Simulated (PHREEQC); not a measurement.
PHREEQC input (ion-association model, phreeqc.dat):

```
SOLUTION 1
  temp 50
  units mmol/kgw
  pH 7 charge
  P 44
  Na 44.46
  C(4) 0.23
END
```

Output:

```
Initial solution 1.

-----------------------------Solution composition------------------------------

	Elements           Molality       Moles

	C(4)              2.300e-04   2.300e-04
	Na                4.446e-02   4.446e-02
	P                 4.400e-02   4.400e-02

----------------------------Description of solution----------------------------

                                       pH  =   4.970      Charge balance
                                       pe  =   4.000
    Specific Conductance (µS/cm,  50°C)  = 5172
                        Density (g/cm³)  =   0.99187
                               Volume (L)  =   1.01354
                        Activity of water  =   0.998
                 Ionic strength (mol/kgw)  =   4.496e-02
                       Mass of water (kg)  =   1.000e+00
                 Total alkalinity (eq/kg)  =   4.600e-04
                       Total CO2 (mol/kg)  =   2.300e-04
                       Temperature (°C)  =  50.00
                  Electrical balance (eq)  =  -7.383e-12
 Percent error, 100*(Cat-|An|)/(Cat+|An|)  =  -0.00
                               Iterations  =   9
                                  Total H  = 1.111000e+02
                                  Total O  = 5.568269e+01

----------------------------Distribution of species----------------------------

                                               Log       Log       Log    mole V
   Species          Molality    Activity  Molality  Activity     Gamma  cm³/mol

   H+              1.256e-05   1.071e-05    -4.901    -4.970    -0.069      0.00
   OH-             6.294e-09   5.105e-09    -8.201    -8.292    -0.091     -3.53
   H2O             5.551e+01   9.985e-01     1.744    -0.001     0.000     18.23
C(4)          2.300e-04
   CO2             2.170e-04   2.193e-04    -3.664    -3.659     0.004     35.66
   HCO3-           1.279e-05   1.059e-05    -4.893    -4.975    -0.082     26.00
   NaHCO3          1.893e-07   1.913e-07    -6.723    -6.718     0.004      1.80
   (CO2)2          1.786e-09   1.805e-09    -8.748    -8.744     0.004     71.32
   NaCO3-          1.761e-10   1.444e-10    -9.754    -9.840    -0.086      0.45
   CO3-2           1.410e-10   6.620e-11    -9.851   -10.179    -0.328     -4.47
H(0)          1.277e-21
   H2              6.383e-22   6.449e-22   -21.195   -21.190     0.004     28.59
Na            4.446e-02
   Na+             4.444e-02   3.660e-02    -1.352    -1.437    -0.084     -0.28
   NaHPO4-         2.043e-05   1.692e-05    -4.690    -4.772    -0.082     37.24
   NaHCO3          1.893e-07   1.913e-07    -6.723    -6.718     0.004      1.80
   NaCO3-          1.761e-10   1.444e-10    -9.754    -9.840    -0.086      0.45
   NaOH            1.849e-20   1.868e-20   -19.733   -19.729     0.004     (0)
O(0)          0.000e+00
   O2              0.000e+00   0.000e+00   -42.561   -42.556     0.004     31.92
P             4.400e-02
   H2PO4-          4.339e-02   3.592e-02    -1.363    -1.445    -0.082     32.80
   HPO4-2          5.129e-04   2.370e-04    -3.290    -3.625    -0.335      6.29
   H3PO4           7.377e-05   7.454e-05    -4.132    -4.128     0.004     48.41
   NaHPO4-         2.043e-05   1.692e-05    -4.690    -4.772    -0.082     37.24
   PO4-3           9.887e-11   1.583e-11   -10.005   -10.801    -0.796    -24.15

------------------------------Saturation indices-------------------------------

  Phase               SI** log IAP   log K(323 K,   1 atm)

  CO2(g)           -1.95     -3.66   -1.71  CO2
  H2(g)           -18.05    -21.19   -3.14  H2
  H2O(g)           -0.92     -0.00    0.92  H2O
  O2(g)           -39.53    -42.56   -3.03  O2

**For a gas, SI = log10(fugacity). Fugacity = pressure * phi / 1 atm.
  For ideal gases, phi = 1.
```

Precipitation was switched off in this run. Species that the database lacks are ignored. Constants without temperature data keep their 25 °C values here. Rows of some solids may be left out of the saturation table. The pe isn't typed and stays at its default of 4, so the indices of metals, sulfur and redox gases mean little. Solids whose constants lack an enthalpy keep their 25 °C log K in the table.
